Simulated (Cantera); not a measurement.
Feed: 1 mol TEOS, a varied amount of H2O, equilibrated at 21.0 Pa.

Equilibrium computed with Cantera from the NASA thermochemical tables; the gas is ideal and each condensed phase is pure. Candidate condensed phases: C, C6H6, C7H8, C8H18, H2O, Si, SiC, SiO2; 123 gas species. The feed counts by its element totals alone. Mutual solubility and eutectic melting of coexisting phases are not modelled. The tables hold silica as quartz up to 1696 K and as liquid above; real silica turns to tridymite and cristobalite and melts near 1996 K. Equilibrium is a limit: real reactors are often held back by kinetics, nucleation or transport.

Stable condensed phases, one row left out:

```
T in K \ n(H2O) in mol
         2.9 4.1 5.4 6.6 7.8 9.1  10  12  13  14  15  17
   2100    A   B   B   B   B   B   B   B   B   B   B   B
   2000    C   D   B   B   B   B   B   B   B   B   B   B
   1800    C   D   B   B   B   B   B   E   E   E   E   E
   1700    C   D   B   E   E   E   E   E   E   E   E   E
   1600    C   D   E   E   E   E   E   E   E   E   E   E
   1500    C   D   E   E   E   E   E   E   E   E   E   E
   1400    C   D   E   E   E   E   E   E   E   E   E   E
   1300    C   F   F   E   E   E   E   E   E   E   E   E
```

A: C; B: gas only; C: C + SiC; D: SiC; E: SiO2; F: SiC + SiO2.

**Question.** Give the row for 1900 K.

**Answer.** 2.9: C + SiC; 4.1: SiC; 5.4: gas only; 6.6: gas only; 7.8: gas only; 9.1: gas only; 10: gas only; 12: gas only; 13: gas only; 14: gas only; 15: gas only; 17: gas only.
